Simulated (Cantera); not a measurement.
A freely propagating, adiabatic, planar premixed flame of CH3OH : O2 : N2 : H2 = 1 : 1.07 : 3.64 : 0.0077 (molar parts), unburnt at 475 K and 0.650 bar; mixture-averaged transport, grid criteria slope 0.08 and curve 0.16, no radiation.

Model: GRI-Mech 3.0 (53 species, 325 reactions), integrated in Cantera. GRI-Mech 3.0 was tuned for natural gas; its chemistry of methanol as a main component is partial and can be far from experiment. Burning velocities carry a grid error of a few per cent, more on coarse grids.

x: mole fraction of selected species; z is measured from the peak of heat release.

| z (mm) | T (K) | u (m/s) | x CH3OH | x O2 | x CH2CO | x H2O2 | x HCO | x OH |
|---|---|---|---|---|---|---|---|---|
| -0.983 | 475 | 1.22 | 0.174 | 0.186 | <1e-8 | 1.06e-6 | <1e-8 | <1e-8 |
| -0.655 | 478 | 1.23 | 0.173 | 0.185 | <1e-8 | 7.21e-6 | <1e-8 | <1e-8 |
| -0.491 | 489 | 1.27 | 0.171 | 0.182 | 2.10e-8 | 3.40e-5 | <1e-8 | <1e-8 |
| -0.328 | 565 | 1.50 | 0.163 | 0.174 | 2.94e-7 | 0.000229 | <1e-8 | <1e-8 |
| -0.164 | 947 | 2.65 | 0.122 | 0.137 | 3.97e-6 | 0.00132 | 3.18e-7 | 1.63e-6 |
| -0.0819 | 1331 | 3.88 | 0.0685 | 0.0988 | 1.10e-5 | 0.00185 | 5.55e-5 | 0.000112 |
| 0 | 1713 | 5.22 | ? | ? | ? | ? | ? | ? |
| 0.0819 | 1861 | 5.74 | 0.000367 | 0.0343 | 8.58e-6 | 2.29e-6 | 0.000123 | 0.00397 |
| 0.164 | 1900 | 5.85 | ? | ? | ? | ? | ? | ? |
| 0.328 | 1938 | 5.93 | <1e-8 | 0.00742 | <1e-8 | 2.12e-7 | 3.39e-7 | 0.00788 |
| 0.655 | 1979 | 6.01 | <1e-8 | 0.00396 | <1e-8 | 1.67e-7 | 2.41e-7 | 0.00783 |
| 1.31 | 2025 | 6.13 | <1e-8 | 0.00285 | <1e-8 | 1.25e-7 | 1.93e-7 | 0.00720 |
| 2.62 | 2079 | 6.27 | <1e-8 | 0.00188 | <1e-8 | 8.63e-8 | 1.44e-7 | 0.00616 |

### Question
What belongs in the gaps?

### Answer

- 0, x CH3OH: 0.0130
- 0, x O2: 0.0592
- 0, x CH2CO: 2.21e-5
- 0, x H2O2: 0.000250
- 0, x HCO: 0.000497
- 0, x OH: 0.00147
- 0.164, x CH3OH: 2.44e-6
- 0.164, x O2: 0.0190
- 0.164, x CH2CO: 9.43e-7
- 0.164, x H2O2: 2.56e-7
- 0.164, x HCO: 4.59e-6
- 0.164, x OH: 0.00628
